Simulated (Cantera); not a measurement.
An adiabatic, constant-pressure homogeneous reactor starts with C2H4 : O2 : N2 = 1 : 1.5 : 5.64 (molar parts), at 1275 K and 9.87 atm. Integrator tolerance rtol = 1e-08.

Detailed kinetics in Cantera: GRI-Mech 3.0 (53 species, 325 reactions). GRI-Mech 3.0 was tuned for natural gas; its chemistry of ethylene as a main component is partial and can be far from experiment.

Task: What does this change do: N2 5.64 to 7.6 parts?

Result: 
```tsv
quantity	before	after
time of steepest temperature rise	0.155 ms	0.170 ms
temperature at 0.200 s	2672 K	2472 K
equilibrium temperature	2672 K	2472 K
x(C2H4) at 0.200 s	<1e-12 (gas-phase equilibrium <1e-12)	<1e-12 (gas-phase equilibrium <1e-12)
x(O2) at 0.200 s	8.03e-6 (gas-phase equilibrium 8.03e-6)	1.23e-6 (gas-phase equilibrium 1.23e-6)
x(C2H) at 0.200 s	<1e-12 (gas-phase equilibrium <1e-12)	<1e-12 (gas-phase equilibrium <1e-12)
x(OH) at 0.200 s	0.000964 (gas-phase equilibrium 0.000964)	0.000304 (gas-phase equilibrium 0.000304)
x(N2O) at 0.200 s	2.47e-8 (gas-phase equilibrium 2.47e-8)	7.73e-9 (gas-phase equilibrium 7.73e-9)
x(C2H2) at 0.200 s	4.56e-12 (gas-phase equilibrium 4.99e-12)	3.16e-12 (gas-phase equilibrium 3.47e-12)
```

Task: What does this change do: constant volume in place of constant pressure?

Result: 
| quantity | before | after |
|---|---|---|
| time of steepest temperature rise | 0.155 ms | 0.154 ms |
| temperature at 0.200 s | 2672 K | 3039 K |
| equilibrium temperature | 2672 K | 3039 K |
| x(C2H4) at 0.200 s | <1e-12 (gas-phase equilibrium <1e-12) | <1e-12 (gas-phase equilibrium <1e-12) |
| x(O2) at 0.200 s | 8.03e-6 (gas-phase equilibrium 8.03e-6) | 4.52e-5 (gas-phase equilibrium 4.52e-5) |
| x(C2H) at 0.200 s | <1e-12 (gas-phase equilibrium <1e-12) | <1e-12 (gas-phase equilibrium <1e-12) |
| x(OH) at 0.200 s | 0.000964 (gas-phase equilibrium 0.000964) | 0.00274 (gas-phase equilibrium 0.00274) |
| x(N2O) at 0.200 s | 2.47e-8 (gas-phase equilibrium 2.47e-8) | 1.64e-7 (gas-phase equilibrium 1.64e-7) |
| x(C2H2) at 0.200 s | 4.56e-12 (gas-phase equilibrium 4.99e-12) | 2.94e-11 (gas-phase equilibrium 3.18e-11) |
Above 3000 K some thermodynamic fits are extrapolated.
